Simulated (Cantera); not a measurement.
A freely propagating, adiabatic, planar premixed flame of C2H6 : O2 : N2 = 1 : 2.5 : 8 (molar parts), equivalence ratio 1.4, unburnt at 575 K and 1.01 bar; mixture-averaged transport, grid criteria slope 0.08 and curve 0.16, no radiation.

Computed with Cantera and GRI-Mech 3.0 (53 species, 325 reactions). Burning velocities carry a grid error of a few per cent, more on coarse grids.

Q: How do the results move with these cheaper or finer settings: unity-Lewis-number transport; multicomponent transport; multicomponent+Soret transport; grid criteria slope 0.5, curve 1; grid criteria slope 0.25, curve 0.5; grid criteria slope 0.03, curve 0.06?

A: 
```tsv
setting	laminar burning velocity	thermal thickness	peak x(H2O2)	peak x(H2)	grid points
as above	123 cm/s	0.293 mm	9.75e-5	0.0606	146
unity-Lewis-number transport	83.2 cm/s	0.371 mm	0.000122	0.0562	138
multicomponent transport	123 cm/s	0.298 mm	0.000100	0.0609	146
multicomponent+Soret transport	122 cm/s	0.295 mm	0.000110	0.0586	146
grid criteria slope 0.5, curve 1	136 cm/s	0.336 mm	0.000136	0.0633	33
grid criteria slope 0.25, curve 0.5	126 cm/s	0.304 mm	0.000110	0.0614	60
grid criteria slope 0.03, curve 0.06	122 cm/s	0.289 mm	9.49e-5	0.0598	361
```
The base run took very roughly 10 core-seconds.
Unity Lewis numbers drop preferential diffusion, which matters most where H2 and H carry the flame; Soret adds thermal diffusion.
